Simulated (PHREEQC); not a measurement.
PHREEQC input (ion-association model, phreeqc.dat):

```
SOLUTION 1
  temp 20
  units mmol/kgw
  pH 7 charge
  N(5) 2
  S(6) 13
  Zn 13
  Cl 3.6
  Mg 1.8
END
```

Output (species under 1e-08 mol/kgw left out):

```
Initial solution 1.

-----------------------------Solution composition------------------------------

	Elements           Molality       Moles

	Cl                3.600e-03   3.600e-03
	Mg                1.800e-03   1.800e-03
	N(5)              2.000e-03   2.000e-03
	S(6)              1.300e-02   1.300e-02
	Zn                1.300e-02   1.300e-02

----------------------------Description of solution----------------------------

                                       pH  =   2.891      Charge balance
                                       pe  =   4.000
    Specific Conductance (µS/cm,  20°C)  = 2365
                        Density (g/cm³)  =   1.00050
                               Volume (L)  =   1.00189
                        Activity of water  =   0.999
                 Ionic strength (mol/kgw)  =   4.020e-02
                       Mass of water (kg)  =   1.000e+00
                 Total alkalinity (eq/kg)  =  -2.000e-03
                       Temperature (°C)  =  20.00
                  Electrical balance (eq)  =   1.778e-14
 Percent error, 100*(Cat-|An|)/(Cat+|An|)  =   0.00
                               Iterations  =   8
                                  Total H  = 1.110144e+02
                                  Total O  = 5.556422e+01

----------------------------Distribution of species----------------------------

                                               Log       Log       Log    mole V
   Species          Molality    Activity  Molality  Activity     Gamma  cm³/mol

   H+              1.488e-03   1.285e-03    -2.827    -2.891    -0.064      0.00
   H2O             5.551e+01   9.995e-01     1.744    -0.000     0.000     18.05
Cl            3.600e-03
   Cl-             3.566e-03   2.958e-03    -2.448    -2.529    -0.081     18.06
   ZnCl+           3.392e-05   2.819e-05    -4.470    -4.550    -0.080    -19.20
   ZnCl2           8.476e-08   8.555e-08    -7.072    -7.068     0.004    112.53
Mg            1.800e-03
   Mg+2            1.288e-03   6.607e-04    -2.890    -3.180    -0.290    -21.20
   MgSO4           5.120e-04   5.167e-04    -3.291    -3.287     0.004      5.63
N(5)          2.000e-03
   NO3-            2.000e-03   1.646e-03    -2.699    -2.784    -0.085     29.13
S(6)          1.300e-02
   SO4-2           7.710e-03   3.803e-03    -2.113    -2.420    -0.307     14.41
   ZnSO4           3.764e-03   3.799e-03    -2.424    -2.420     0.004     22.58
   MgSO4           5.120e-04   5.167e-04    -3.291    -3.287     0.004      5.63
   HSO4-           5.115e-04   4.271e-04    -3.291    -3.369    -0.078     40.06
   Zn(SO4)2-2      2.513e-04   1.221e-04    -3.600    -3.913    -0.313    -16.71
Zn            1.300e-02
   Zn+2            8.951e-03   4.431e-03    -2.048    -2.353    -0.305    -24.57
   ZnSO4           3.764e-03   3.799e-03    -2.424    -2.420     0.004     22.58
   Zn(SO4)2-2      2.513e-04   1.221e-04    -3.600    -3.913    -0.313    -16.71
   ZnCl+           3.392e-05   2.819e-05    -4.470    -4.550    -0.080    -19.20
   ZnCl2           8.476e-08   8.555e-08    -7.072    -7.068     0.004    112.53

------------------------------Saturation indices-------------------------------

  Phase               SI** log IAP   log K(293 K,   1 atm)

  H2(g)           -13.82    -16.91   -3.09  H2
  H2O(g)           -1.63     -0.00    1.63  H2O
  O2(g)           -57.35    -60.20   -2.85  O2
  Zn(OH)2(e)       -8.07      3.43   11.50  Zn(OH)2

**For a gas, SI = log10(fugacity). Fugacity = pressure * phi / 1 atm.
  For ideal gases, phi = 1.
```

No solid was allowed to form. Complexes and solids missing from the database can't appear. Rows of some solids may be left out of the saturation table. The pe isn't typed and stays at its default of 4, so the indices of metals, sulfur and redox gases mean little.
